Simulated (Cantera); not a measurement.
Mixture: C2H4 : O2 : N2 = 1 : 4.11 : 15.5 (molar parts), equivalence ratio 0.73, at 1000000 Pa, adiabatic and at constant pressure. Ignition delay is the time to a rise of 400 K.

Computed with Cantera and GRI-Mech 3.0 (53 species, 325 reactions). GRI-Mech 3.0 was tuned for natural gas; its chemistry of ethylene as a main component is partial and can be far from experiment.

Question: What does this change do: pressure from 1000000 Pa to 101000 Pa?

Answer: 
```csv
quantity,before,after
delay at 1225 K,0.521 ms,0.247 ms
delay at 1425 K,12.2 µs,50.3 µs
delay at 1625 K,3.07 µs,22.5 µs
delay at 1825 K,1.49 µs,12.6 µs
delay at 2025 K,0.884 µs,7.83 µs
apparent activation energy between 1825 and 2025 K,80 kJ/mol,73 kJ/mol
```

Question: What does this change do: pressure from 1000000 Pa to 3700000 Pa?

Answer: 
| quantity | before | after |
|---|---|---|
| delay at 1225 K | 0.521 ms | 0.631 ms |
| delay at 1425 K | 12.2 µs | 17.3 µs |
| delay at 1625 K | 3.07 µs | 1.53 µs |
| delay at 1825 K | 1.49 µs | 0.534 µs |
| delay at 2025 K | 0.884 µs | 0.284 µs |
| apparent activation energy between 1825 and 2025 K | 80 kJ/mol | 97 kJ/mol |
The pressure lies above the range GRI-Mech 3.0 was tuned for (to about 10 atm).
